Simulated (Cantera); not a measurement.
Cantera with NASA thermochemical tables; ideal gases at 1 bar, condensed phases pure. Values are per mole of reaction as written; species without (g) are pure solids or liquids, kept so even where they would boil at 1 bar.

2 TiCl3(g) → Cl2(g) + 2 TiCl2

```tsv
T (K)	ΔH° (kJ)	ΔS° (J/K)	ΔG° (kJ)	log10 K
300	47.7	-235.8	118.5	-20.63
1025	69.3	-200.8	275.1	-14.02
1050	70.3	-199.9	280.1	-13.94
1075	(withheld)	(withheld)	(withheld)	(withheld)
1100	72.4	-197.9	290.1	-13.77
1125	73.4	-197.0	295.0	-13.70
1150	74.5	-196.0	299.9	-13.62
1175	75.6	-195.0	304.8	-13.55
1200	76.8	-194.1	309.7	-13.48
1225	(withheld)	(withheld)	(withheld)	(withheld)
1250	79.1	-192.2	319.3	-13.34
```

Task: Fill in the missing entries.

Result: 
- 1075, ΔH° (kJ): 71.3
- 1075, ΔS° (J/K): -198.9
- 1075, ΔG° (kJ): 285.1
- 1075, log10 K: -13.85
- 1225, ΔH° (kJ): 77.9
- 1225, ΔS° (J/K): -193.1
- 1225, ΔG° (kJ): 314.5
- 1225, log10 K: -13.41
